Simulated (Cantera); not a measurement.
What does this Cantera script print?

```python
import numpy as np
import cantera as ct

gas = ct.Solution("gri30.yaml")
gas.TP = 300, 99000
flame = ct.CounterflowDiffusionFlame(gas, width=0.02)
flame.fuel_inlet.X, flame.fuel_inlet.T = {'C2H4': 1}, 375
flame.oxidizer_inlet.X, flame.oxidizer_inlet.T = {'O2': 0.18, 'N2': 0.82}, 800
flame.set_refine_criteria(ratio=3, slope=0.12, curve=0.24, prune=0.03)
show = ['OH', 'H', 'NO', 'CO', 'C2H2']

rows = []
print(f"{'mdot':>8s}{'a_max':>10s}{'a_mean':>10s}{'Tmax/K':>9s}" + "".join(f"{s:>11s}" for s in show) + "   (peak mole fractions)")
for i, mdot in enumerate([0.25, 0.34, 0.47, 0.64, 0.89, 1.2, 1.7, 2.3, 3.2]):  # kg/m2/s on the oxidiser side
    flame.oxidizer_inlet.mdot, flame.fuel_inlet.mdot = mdot, 1.2 * mdot
    flame.solve(loglevel=0, auto=(i == 0))
    if flame.T.max() < max(375, 800) + 100:
        print(f"{mdot:8.3g}  no burning solution found from the previous one")
        break
    dT = np.abs(np.gradient(flame.T, flame.grid))
    rows.append([flame.strain_rate("max"), flame.strain_rate("mean"), flame.T.max(),
                 *(flame.X[gas.species_index(s)].max() for s in show), max(dT[0], dT[-1]) / dT.max()])
    print(f"{mdot:8.3g}{rows[-1][0]:10.1f}{rows[-1][1]:10.1f}{rows[-1][2]:9.1f}" + "".join(f"{x:11.3e}" for x in rows[-1][3:-1]))
```

Result:

```
    mdot     a_max    a_mean   Tmax/K         OH          H         NO         CO       C2H2   (peak mole fractions)
    0.25     253.1      46.1   2218.0  8.469e-03  5.424e-03  4.436e-04  8.994e-02  8.580e-02
    0.34     338.2      62.7   2202.0  8.450e-03  5.725e-03  4.225e-04  8.847e-02  8.490e-02
    0.47     458.9      86.6   2186.9  8.436e-03  6.069e-03  4.012e-04  8.735e-02  8.423e-02
    0.64     613.5     117.9   2172.9  8.409e-03  6.410e-03  3.790e-04  8.654e-02  8.359e-02
    0.89     835.4     164.0   2155.7  8.318e-03  6.759e-03  3.508e-04  8.576e-02  8.287e-02
     1.2    1104.6     221.1   2137.6  8.177e-03  7.039e-03  3.199e-04  8.502e-02  8.158e-02
     1.7    1526.1     313.3   2113.5  7.940e-03  7.325e-03  2.791e-04  8.449e-02  7.974e-02
     2.3    2017.0     423.8   2090.5  7.680e-03  7.528e-03  2.417e-04  8.444e-02  7.759e-02
     3.2    2729.8     589.7   2062.5  7.329e-03  7.673e-03  1.991e-04  8.515e-02  7.487e-02
```

Computed with Cantera and GRI-Mech 3.0 (53 species, 325 reactions). GRI-Mech 3.0 was tuned for natural gas; its chemistry of ethylene as a main component is partial and can be far from experiment. GRI-Mech 3.0 has no aromatics or soot, which form on the fuel side of real flames. The maximum strain rate includes the flame's own expansion and is several times the mean.
